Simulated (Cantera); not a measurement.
# Adiabatic ignition

An adiabatic, constant-volume homogeneous reactor starts with CH₄ : O₂ : N₂ = 1 : 1.33 : 9.2 (molar parts), equivalence ratio 1.5, at 1650 K and 1300000 Pa.

Cantera simulation using GRI-Mech 3.0 (53 species, 325 reactions); the numbers are that mechanism's predictions, not measurements. The pressure lies above the range GRI-Mech 3.0 was tuned for (to about 10 atm).

```json
[
 {"t (s)": "4.00e-6", "T (K)": "1650", "P (bar)": "13.0", "x CH₄": "0.0867", "x O₂": "0.115", "x C₂H₂": "5.75e-11", "x CH₃": "5.70e-5", "x H₂O₂": "2.39e-7", "x CH₂O": "1.07e-5"},
 {"t (s)": "1.19e-5", "T (K)": "1650", "P (bar)": "13.0", "x CH₄": "0.0863", "x O₂": "0.115", "x C₂H₂": "9.92e-9", "x CH₃": "0.000186", "x H₂O₂": "3.73e-7", "x CH₂O": "0.000121"},
 {"t (s)": "3.56e-5", "T (K)": "1662", "P (bar)": "13.1", "x CH₄": "0.0835", "x O₂": "0.114", "x C₂H₂": "1.21e-6", "x CH₃": "0.000384", "x H₂O₂": "1.38e-6", "x CH₂O": "0.000861"},
 {"t (s)": "0.000106", "T (K)": "2827", "P (bar)": "23.7", "x CH₄": "3.35e-11", "x O₂": "0.000134", "x C₂H₂": "<1e-12", "x CH₃": "4.68e-11", "x H₂O₂": "8.25e-8", "x CH₂O": "2.82e-8"},
 {"t (s)": "0.000317", "T (K)": "2823", "P (bar)": "23.6", "x CH₄": "3.50e-11", "x O₂": "0.000128", "x C₂H₂": "<1e-12", "x CH₃": "4.82e-11", "x H₂O₂": "7.99e-8", "x CH₂O": "2.83e-8"},
 {"t (s)": "0.000948", "T (K)": "2822", "P (bar)": "23.6", "x CH₄": "3.53e-11", "x O₂": "0.000127", "x C₂H₂": "<1e-12", "x CH₃": "4.85e-11", "x H₂O₂": "7.95e-8", "x CH₂O": "2.84e-8"},
 {"t (s)": "0.00283", "T (K)": "2822", "P (bar)": "23.6", "x CH₄": "3.53e-11", "x O₂": "0.000127", "x C₂H₂": "<1e-12", "x CH₃": "4.85e-11", "x H₂O₂": "7.95e-8", "x CH₂O": "2.84e-8"},
 {"t (s)": "0.00844", "T (K)": "2822", "P (bar)": "23.6", "x CH₄": "3.53e-11", "x O₂": "0.000127", "x C₂H₂": "<1e-12", "x CH₃": "4.85e-11", "x H₂O₂": "7.95e-8", "x CH₂O": "2.84e-8"},
 {"t (s)": "0.0252", "T (K)": "2822", "P (bar)": "23.6", "x CH₄": "3.53e-11", "x O₂": "0.000127", "x C₂H₂": "<1e-12", "x CH₃": "4.85e-11", "x H₂O₂": "7.95e-8", "x CH₂O": "2.84e-8"},
 {"t (s)": "0.0752", "T (K)": "2822", "P (bar)": "23.6", "x CH₄": "3.53e-11", "x O₂": "0.000127", "x C₂H₂": "<1e-12", "x CH₃": "4.85e-11", "x H₂O₂": "7.95e-8", "x CH₂O": "2.84e-8"},
 {"t (s)": "0.224", "T (K)": "2822", "P (bar)": "23.6", "x CH₄": "3.53e-11", "x O₂": "0.000127", "x C₂H₂": "<1e-12", "x CH₃": "4.85e-11", "x H₂O₂": "7.95e-8", "x CH₂O": "2.84e-8"},
 {"t (s)": "0.670", "T (K)": "2822", "P (bar)": "23.6", "x CH₄": "3.53e-11", "x O₂": "0.000127", "x C₂H₂": "<1e-12", "x CH₃": "4.85e-11", "x H₂O₂": "7.95e-8", "x CH₂O": "2.84e-8"},
 {"t (s)": "2.00", "T (K)": "2822", "P (bar)": "23.6", "x CH₄": "3.53e-11", "x O₂": "0.000127", "x C₂H₂": "<1e-12", "x CH₃": "4.85e-11", "x H₂O₂": "7.95e-8", "x CH₂O": "2.84e-8"}
]
```
x: mole fraction; the columns are a selection and need not sum to one.

```
Item                                                                  Result
---------------------------------  -----------------------------------------
time of steepest temperature rise                                    75.2 µs
temperature at 2.00 s                                                 2822 K
equilibrium temperature                                               2822 K
x(CH₄) at 2.00 s                   3.53e-11 (gas-phase equilibrium 3.99e-11)
x(O₂) at 2.00 s                    0.000127 (gas-phase equilibrium 0.000127)
x(C₂H₂) at 2.00 s                      <1e-12 (gas-phase equilibrium <1e-12)
```
